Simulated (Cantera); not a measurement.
Charge: 1 mol SiC, 0.0067 mol H₂O, 1.5 mol N₂.

Method: chemical equilibrium by Gibbs-energy minimisation in Cantera with the NASA 1993 tables (ideal gas, pure condensed phases). Candidate condensed phases: C, C₆H₆, C₇H₈, C₈H₁₈, H₂O, Si, SiC, SiO₂, Si₂N₂O, Si₃N₄; 151 gas species. N₂ is the only nitrogen source here; it is nearly inert below about 1500 K, so the nitride shown seldom forms there in practice. Mutual solubility and eutectic melting of coexisting phases are not modelled. Kinetics and transport are ignored.

Stable condensed phases, one row left out:

```
T in K \ P in Pa
            0.10    0.75     5.6      42     320    2400   18000  130000 1000000
   1750        A       B       B       B       B       B       C       C       D
   1650        B       B       B       B       B       C       C       D       D
   1450        B       B       B       C       C       E       D       D       D
   1350        B       B       C       C       E       D       D       D       D
   1250        C       C       C       E       D       D       D       D       D
   1150        C       C       E       D       D       D       D       D       D
   1050        E       E       D       D       D       D       D       D       D
    950        D       D       D       D       D       D       D       D       D
```

A: C + SiC; B: SiC; C: SiC + Si₂N₂O; D: C + Si₂N₂O + Si₃N₄; E: C + SiC + Si₂N₂O.

**Question.** Give the row for 1550 K.

**Answer.** 0.10: SiC; 0.75: SiC; 5.6: SiC; 42: SiC; 320: SiC + Si₂N₂O; 2400: SiC + Si₂N₂O; 18000: C + Si₂N₂O + Si₃N₄; 130000: C + Si₂N₂O + Si₃N₄; 1000000: C + Si₂N₂O + Si₃N₄.
